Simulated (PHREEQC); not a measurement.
PHREEQC input (ion-association model, phreeqc.dat):

```
SOLUTION 1
  temp 5
  units mol/kgw
  pH 7 charge
  P 0.027
  K 0.027
  F 0.00057
END
```

Output (species under 1e-10 mol/kgw left out):

```
Initial solution 1.

-----------------------------Solution composition------------------------------

	Elements           Molality       Moles

	F                 5.700e-04   5.700e-04
	K                 2.700e-02   2.700e-02
	P                 2.700e-02   2.700e-02

----------------------------Description of solution----------------------------

                                       pH  =   3.855      Charge balance
                                       pe  =   4.000
    Specific Conductance (µS/cm,   5°C)  = 1539
                        Density (g/cm³)  =   1.00251
                               Volume (L)  =   1.00117
                        Activity of water  =   0.999
                 Ionic strength (mol/kgw)  =   2.717e-02
                       Mass of water (kg)  =   1.000e+00
                 Total alkalinity (eq/kg)  =  -5.700e-04
                       Temperature (°C)  =   5.00
                  Electrical balance (eq)  =  -5.800e-15
 Percent error, 100*(Cat-|An|)/(Cat+|An|)  =  -0.00
                               Iterations  =   9
                                  Total H  = 1.110670e+02
                                  Total O  = 5.561422e+01

----------------------------Distribution of species----------------------------

                                               Log       Log       Log    mole V
   Species          Molality    Activity  Molality  Activity     Gamma  cm³/mol

   H+              1.586e-04   1.397e-04    -3.800    -3.855    -0.055      0.00
   H2O             5.551e+01   9.991e-01     1.744    -0.000     0.000     18.02
F             5.700e-04
   F-              5.060e-04   4.321e-04    -3.296    -3.364    -0.069     -1.83
   HF              6.378e-05   6.418e-05    -4.195    -4.193     0.003     11.23
   HF2-            1.006e-07   8.642e-08    -6.997    -7.063    -0.066     20.68
K             2.700e-02
   K+              2.700e-02   2.308e-02    -1.569    -1.637    -0.068      8.20
   KHPO4-          4.719e-07   4.081e-07    -6.326    -6.389    -0.063     40.11
P             2.700e-02
   H2PO4-          2.662e-02   2.302e-02    -1.575    -1.638    -0.063     33.74
   H3PO4           3.644e-04   3.667e-04    -3.438    -3.436     0.003     45.90
   HPO4-2          1.639e-05   9.069e-06    -4.785    -5.042    -0.257      7.42
   KHPO4-          4.719e-07   4.081e-07    -6.326    -6.389    -0.063     40.11

------------------------------Saturation indices-------------------------------

  Phase               SI** log IAP   log K(278 K,   1 atm)

  H2(g)           -15.73    -18.77   -3.03  H2
  H2O(g)           -2.06     -0.00    2.06  H2O
  O2(g)           -59.05    -61.77   -2.71  O2

**For a gas, SI = log10(fugacity). Fugacity = pressure * phi / 1 atm.
  For ideal gases, phi = 1.
```

Precipitation was switched off in this run. Constants without temperature data keep their 25 °C values here. Rows of some solids may be left out of the saturation table. The pe isn't typed and stays at its default of 4, so the indices of metals, sulfur and redox gases mean little. Solids whose constants lack an enthalpy keep their 25 °C log K in the table.
